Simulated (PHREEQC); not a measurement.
Part of a PHREEQC output (ion-association model, wateq4f.dat) (species under 1e-09 mol/kgw left out):

```
Initial solution 1.

-----------------------------Solution composition------------------------------

	Elements           Molality       Moles

	Ca                5.399e-03   5.399e-03
	Cl                4.380e-03   4.380e-03
	Cu(2)             2.333e-04   2.333e-04
	K                 2.664e-05   2.664e-05
	Li                5.789e-05   5.789e-05
	Mg                1.236e-03   1.236e-03
	Na                1.669e-02   1.669e-02  Charge balance
	S(6)              1.324e-02   1.324e-02
	Zn                1.808e-05   1.808e-05

----------------------------Description of solution----------------------------

                                       pH  =   3.740
                                       pe  =   8.200
                        Activity of water  =   0.999
                 Ionic strength (mol/kgw)  =   4.054e-02
                       Mass of water (kg)  =   1.000e+00
                 Total alkalinity (eq/kg)  =  -3.211e-04
                       Temperature (°C)  =  25.00
                  Electrical balance (eq)  =   4.398e-13
 Percent error, 100*(Cat-|An|)/(Cat+|An|)  =   0.00
                               Iterations  =   7
                                  Total H  = 1.110128e+02
                                  Total O  = 5.555919e+01

----------------------------Distribution of species----------------------------

                                               Log       Log       Log    mole V
   Species          Molality    Activity  Molality  Activity     Gamma  cm³/mol

   H+              2.110e-04   1.820e-04    -3.676    -3.740    -0.064      0.00
   H2O             5.551e+01   9.993e-01     1.744    -0.000     0.000     18.07
Ca            5.399e-03
   Ca+2            3.597e-03   1.794e-03    -2.444    -2.746    -0.302     (0)
   CaSO4           1.800e-03   1.817e-03    -2.745    -2.741     0.004     (0)
   CaHSO4+         2.325e-06   1.937e-06    -5.634    -5.713    -0.079     (0)
Cl            4.380e-03
   Cl-             4.379e-03   3.619e-03    -2.359    -2.441    -0.083     (0)
   CuCl+           9.113e-07   7.559e-07    -6.040    -6.122    -0.081     (0)
   ZnCl+           6.513e-08   5.402e-08    -7.186    -7.267    -0.081     (0)
   CuCl2           1.455e-09   1.469e-09    -8.837    -8.833     0.004     (0)
Cu(2)         2.333e-04
   Cu+2            1.527e-04   7.760e-05    -3.816    -4.110    -0.294     (0)
   CuSO4           7.966e-05   8.041e-05    -4.099    -4.095     0.004     (0)
   CuCl+           9.113e-07   7.559e-07    -6.040    -6.122    -0.081     (0)
   CuOH+           5.138e-09   4.262e-09    -8.289    -8.370    -0.081     (0)
   CuCl2           1.455e-09   1.469e-09    -8.837    -8.833     0.004     (0)
K             2.664e-05
   K+              2.574e-05   2.127e-05    -4.589    -4.672    -0.083     (0)
   KSO4-           9.030e-07   7.586e-07    -6.044    -6.120    -0.076     (0)
Li            5.789e-05
   Li+             5.663e-05   4.781e-05    -4.247    -4.320    -0.074     (0)
   LiSO4-          1.265e-06   1.059e-06    -5.898    -5.975    -0.077     (0)
Mg            1.236e-03
   Mg+2            7.725e-04   3.934e-04    -3.112    -3.405    -0.293     (0)
   MgSO4           4.636e-04   4.680e-04    -3.334    -3.330     0.004     (0)
Na            1.669e-02
   Na+             1.628e-02   1.360e-02    -1.788    -1.867    -0.078     (0)
   NaSO4-          4.116e-04   3.458e-04    -3.385    -3.461    -0.076     (0)
S(6)          1.324e-02
   SO4-2           1.037e-02   5.075e-03    -1.984    -2.295    -0.310     (0)
   CaSO4           1.800e-03   1.817e-03    -2.745    -2.741     0.004     (0)
   MgSO4           4.636e-04   4.680e-04    -3.334    -3.330     0.004     (0)
   NaSO4-          4.116e-04   3.458e-04    -3.385    -3.461    -0.076     (0)
   HSO4-           1.077e-04   8.979e-05    -3.968    -4.047    -0.079     (0)
   CuSO4           7.966e-05   8.041e-05    -4.099    -4.095     0.004     (0)
   ZnSO4           6.537e-06   6.598e-06    -5.185    -5.181     0.004     (0)
   CaHSO4+         2.325e-06   1.937e-06    -5.634    -5.713    -0.079     (0)
   LiSO4-          1.265e-06   1.059e-06    -5.898    -5.975    -0.077     (0)
   KSO4-           9.030e-07   7.586e-07    -6.044    -6.120    -0.076     (0)
   Zn(SO4)2-2      5.649e-07   2.722e-07    -6.248    -6.565    -0.317     (0)
Zn            1.808e-05
   Zn+2            1.092e-05   5.546e-06    -4.962    -5.256    -0.294     (0)
   ZnSO4           6.537e-06   6.598e-06    -5.185    -5.181     0.004     (0)
   Zn(SO4)2-2      5.649e-07   2.722e-07    -6.248    -6.565    -0.317     (0)
   ZnCl+           6.513e-08   5.402e-08    -7.186    -7.267    -0.081     (0)

------------------------------Saturation indices-------------------------------

  Phase               SI** log IAP   log K(298 K,   1 atm)

  Antlerite        -7.96      0.33    8.29  Cu3(OH)4SO4
  Atacamite        -6.78      0.56    7.34  Cu2(OH)3Cl
  Bianchite        -5.79     -7.55   -1.76  ZnSO4:6H2O
  Brochantite     -11.64      3.70   15.34  Cu4(OH)6SO4
  Brucite         -12.77      4.07   16.84  Mg(OH)2
  Chalcanthite     -3.77     -6.41   -2.64  CuSO4:5H2O
  Cu(OH)2          -5.27      3.37    8.64  Cu(OH)2
  CuOCuSO4        -14.57     -3.04   11.53  CuO:CuSO4
  CuSO4            -9.41     -6.40    3.01  CuSO4
  Epsomite         -3.56     -5.70   -2.14  MgSO4:7H2O
  Goslarite        -5.59     -7.55   -1.96  ZnSO4:7H2O
  Gypsum           -0.46     -5.04   -4.58  CaSO4:2H2O
  H2(g)           -23.88    -27.03   -3.15  H2
  H2O(g)           -1.51     -0.00    1.51  H2O
  Halite           -5.89     -4.31    1.58  NaCl
  Langite         -13.09      3.70   16.79  Cu4(OH)6SO4:H2O
  Melanothallite  -12.72     -8.99    3.73  CuCl2
  Mirabilite       -4.92     -6.03   -1.11  Na2SO4:10H2O
  O2(g)           -35.43    -38.32   -2.89  O2
  Portlandite     -18.07      4.73   22.80  Ca(OH)2
  Tenorite         -4.25      3.37    7.62  CuO
  Thenardite       -5.85     -6.03   -0.18  Na2SO4
  Zincite(c)       -8.92      2.22   11.14  ZnO
  Zincosite       -10.56     -7.55    3.01  ZnSO4
  Zn(OH)2-a       -10.23      2.22   12.45  Zn(OH)2
  Zn(OH)2-b        -9.53      2.22   11.75  Zn(OH)2
  Zn(OH)2-c        -9.98      2.22   12.20  Zn(OH)2
  Zn(OH)2-e        -9.28      2.22   11.50  Zn(OH)2
  Zn(OH)2-g        -9.49      2.22   11.71  Zn(OH)2
  Zn2(OH)2SO4     -12.83     -5.33    7.50  Zn2(OH)2SO4
  Zn2(OH)3Cl      -16.93     -1.73   15.20  Zn2(OH)3Cl
  Zn3O(SO4)2      -31.90    -12.88   19.02  ZnO:2ZnSO4
  Zn4(OH)6SO4     -29.28     -0.88   28.40  Zn4(OH)6SO4
  Zn5(OH)8Cl2     -39.75     -1.25   38.50  Zn5(OH)8Cl2
  ZnCl2           -17.17    -10.14    7.03  ZnCl2
  ZnMetal         -47.41    -21.66   25.76  Zn
  ZnO(a)           -9.09      2.22   11.31  ZnO
  ZnSO4:H2O        -6.98     -7.55   -0.57  ZnSO4:H2O

**For a gas, SI = log10(fugacity). Fugacity = pressure * phi / 1 atm.
  For ideal gases, phi = 1.
```

Q: What share of the Cu does its main species hold, and what mean charge does dissolved Cu carry?

A: Cu+2 holds 65 % of the Cu; over all its species the charge per Cu is 1.31.

Precipitation was switched off in this run. Rows of some solids may be left out of the saturation table.
